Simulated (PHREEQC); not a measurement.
1.5 g of hydrous ferric oxide (600 m²/g; 0.2 weak and 0.005 strong sites per Fe, Dzombak-Morel constants, diffuse double layer) in 1 kg of water with 0.1 mol/kgw of an inert sodium salt, at 25 °C; the pH is set by adding NaOH or the inert anion's acid. Oxygen alone is held at its pressure in air (log pO2 = -0.68). CO2 from the air is kept out. Precipitation was switched off in this run.

Base run: PHREEQC, ion-association model, wateq4f.dat. Each further column changes one thing. The table gives surface charge σ (C/m²).

```
pH     base  background salt from 0.1 to 0.01 mol/kgw  oxide from 1.5 to 7.5 g/kgw  0.00037 mol/kgw NaAsO2 added
---  ------  ----------------------------------------  ---------------------------  ----------------------------
4     0.321                                     0.221                        0.323                         0.294
5     0.215                                (withheld)                        0.217                         0.202
6     0.112                                     0.050                        0.112                         0.107
6.5   0.074                                     0.031                        0.074                         0.071
7.5   0.022                                     0.008                        0.022                         0.022
8.5  -0.014                                    -0.005                       -0.014                        -0.014
9.5  -0.060                                    -0.024                       -0.060                        -0.058
10   -0.094                                    -0.041                       -0.094                        -0.090
11   -0.190                                    -0.101                       -0.192                        -0.182
12   -0.307                                (withheld)                       -0.309                    (withheld)
```

Question: What belongs in the gaps?

Answer: 
- 5, background salt from 0.1 to 0.01 mol/kgw: 0.115
- 12, background salt from 0.1 to 0.01 mol/kgw: -0.231
- 12, 0.00037 mol/kgw NaAsO2 added: -0.304
